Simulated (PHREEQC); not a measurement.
K2CO3 is added in steps, without added water, to 1 kg of water holding 0.0025 mol/kgw MgSO4, 7.9e-05 mol/kgw Na2B4O7 and 0.017 mol/kgw KBr, at 90 °C. Oxygen alone is held at its pressure in air (log pO2 = -0.68). No CO2 enters from the air. Solids allowed: Brucite, Hydromagnesite, Mirabilite, Epsomite, Nahcolite, Natron. Others were left out.

Base run: PHREEQC, ion-association model, wateq4f.dat. Each further column changes one thing. The table gives Brucite (mol).

```csv
K2CO3 added (mol),base,Debye-Hückel limiting law,metal-ligand complexes left out,all activity coefficients set to 1
0,0,0,0,0
0.0007969,0.000365,0.000357,0.000377,0.000386
0.001594,0.000748,0.000738,0.000769,0.000773
0.002656,0.00125,0.00124,0.00128,0.00128
0.003453,0.00162,0.00160,0.00166,0.00166
0.00425,0.00196,0.00193,0.00201,0.00201
0.005047,0.00224,0.00221,0.00229,0.00230
0.005844,0.00240,0.00237,0.00243,0.00244
0.006906,0.00246,0.00245,0.00248,0.00248
0.007703,0.00247,0.00247,0.00249,0.00248
0.0085,0.00248,0.00247,0.00249,0.00249
```

Away from 25 °C the constants follow the database's enthalpies or fits; those with neither stay at their 25 °C values.
